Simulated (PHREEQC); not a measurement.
0.72 g of hydrous ferric oxide (600 m²/g; 0.2 weak and 0.005 strong sites per Fe, Dzombak-Morel constants, diffuse double layer) in 1 kg of water with 0.05 mol/kgw of an inert sodium salt and 0.0001 mol CdCl2, 0.0013 mol H3BO3 and 5.7e-05 mol CuSO4, at 25 °C; the pH is set by adding NaOH or the inert anion's acid. Oxygen alone is held at its pressure in air (log pO2 = -0.68). The system is closed to CO2. Nothing may precipitate in this run.

All values are PHREEQC results (ion-association model, wateq4f.dat), not measurements.

Question: Predict Cd sorbed (%) at pH = 3, 5.5, 8.

Answer: 
```csv
pH,Cd sorbed (%)
3,0.0
5.5,2.6
8,98.2
```

The database's constant for dissolved Cu(OH)2 is higher than later reviews accept. The oxide is taken as insoluble; below pH 4 it would dissolve.
